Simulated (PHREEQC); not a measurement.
0.32 g of hydrous ferric oxide (600 m²/g; 0.2 weak and 0.005 strong sites per Fe, Dzombak-Morel constants, diffuse double layer) in 1 kg of water with 0.05 mol/kgw of an inert sodium salt, at 25 °C; the pH is set by adding NaOH or the inert anion's acid. Oxygen is held at 0.21 atm. CO2 from the air is kept out. Nothing may precipitate in this run.

Base run: PHREEQC, ion-association model, wateq4f.dat. Each further column changes one thing. The table gives surface charge σ (C/m²).

```tsv
pH	base	background salt from 0.05 to 0.005 mol/kgw	oxide from 0.32 to 1.6 g/kgw	0.0013 mol/kgw MgCl2 added
4	0.294	0.184	0.295	0.297
4.67	0.219	0.117	0.219	0.222
5.33	0.146	0.069	0.147	0.149
6	0.089	0.038	0.089	0.091
6.67	0.049	0.019	0.049	0.050
7.33	0.022	0.008	0.022	0.026
8.67	-0.015	-0.005	-0.015	0.016
9.33	-0.039	-0.014	-0.039	0.015
10	-0.074	-0.030	-0.074	0.015
10.67	-0.126	-0.059	-0.126	0.014
11.33	-0.196	-0.112	-0.196	0.012
12	-0.281	-0.215	-0.282	0.008
```

 In at least one series the solution becomes supersaturated in solids that the run did not let form, among them Brucite.
